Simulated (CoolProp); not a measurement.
A single-stage vapour-compression cycle with the fluid: evaporating at 238.15 K (dew point), condensing at 259.15 K (bubble point), superheat 10 K, subcooling 0 K, compressor efficiency 0.85, no pressure losses. The same conditions are run with several fluids, on thermodynamics alone (safety and materials aside).

Values from CoolProp's reference Helmholtz-energy equation of state of each fluid (hydrogen chloride: Thol 2018; R125: Lemmon 2005; R142b: Lemmon 2006; R1123: Akasaka 2020; isobutene: Lemmon 2005; R22: Kamei 1995).

| fluid | cooling COP | pressure ratio | discharge temperature (K) | refrigerating effect (kJ/kg) | volumetric capacity (kJ/m³) |
|---|---|---|---|---|---|
| hydrogen chloride | 8.20 | (withheld) | 304.7 | 352 | 6360 |
| R125 | 8.69 | 2.27 | 274.0 | 139 | 1590 |
| R142b | (withheld) | (withheld) | (withheld) | 220 | 337 |
| R1123 | (withheld) | 2.13 | 280.5 | 185 | 2620 |
| isobutene | (withheld) | 2.62 | 279.1 | (withheld) | 310 |
| R22 | 8.75 | 2.33 | 290.5 | 213 | (withheld) |

Problem. Complete the blanks.

Solution. 
- hydrogen chloride, pressure ratio: 1.93
- R142b, cooling COP: 8.95
- R142b, pressure ratio: 2.67
- R142b, discharge temperature (K): 281.4
- R1123, cooling COP: 8.59
- isobutene, cooling COP: 8.97
- isobutene, refrigerating effect (kJ/kg): 386
- R22, volumetric capacity (kJ/m³): 1220
